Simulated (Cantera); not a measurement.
An adiabatic, constant-volume homogeneous reactor starts with 17.4 % CH4, 17.4 % O2, 65.3 % N2, equivalence ratio 2.0, at 1400 K and 10.0 bar.

Cantera simulation using GRI-Mech 3.0 (53 species, 325 reactions); the numbers are that mechanism's predictions, not measurements.

x: mole fraction; the columns are a selection and need not sum to one.

```tsv
t (s)	T (K)	P (bar)	x CH4	x O2	x H	x C2H	x H2	x H2O2	x CH2CO
1.00e-6	1400	10.00	0.174	0.174	1.08e-9	<1e-12	2.41e-8	8.80e-9	<1e-12
4.06e-6	1400	10.00	0.174	0.174	1.76e-9	<1e-12	1.31e-7	9.30e-8	<1e-12
1.65e-5	1400	10.00	0.174	0.174	7.24e-9	<1e-12	1.43e-6	4.16e-7	<1e-12
6.71e-5	1401	10.0	0.173	0.173	___	<1e-12	___	___	___
0.000273	1408	10.1	0.172	0.172	1.06e-7	<1e-12	0.000327	2.12e-6	3.14e-7
0.00111	2767	23.3	2.76e-9	1.05e-5	0.00609	<1e-12	0.161	2.41e-8	1.02e-11
0.00451	2767	23.3	2.75e-9	1.05e-5	0.00609	<1e-12	0.161	2.41e-8	1.02e-11
0.0183	2767	23.3	2.75e-9	1.05e-5	0.00609	<1e-12	0.161	2.41e-8	1.02e-11
0.0745	2767	23.3	2.75e-9	1.05e-5	0.00609	<1e-12	0.161	2.41e-8	1.02e-11
0.303	2767	23.3	2.75e-9	1.05e-5	0.00609	<1e-12	0.161	2.41e-8	1.02e-11
1.23	2767	23.3	2.75e-9	1.05e-5	0.00609	<1e-12	0.161	2.41e-8	1.02e-11
5.00	2767	23.3	2.75e-9	1.05e-5	0.00609	<1e-12	0.161	2.41e-8	1.02e-11
```

Problem. Fill in the missing entries.

Solution. 
- 6.71e-5, x H: 2.69e-8
- 6.71e-5, x H2: 2.54e-5
- 6.71e-5, x H2O2: 6.04e-7
- 6.71e-5, x CH2CO: 1.80e-9
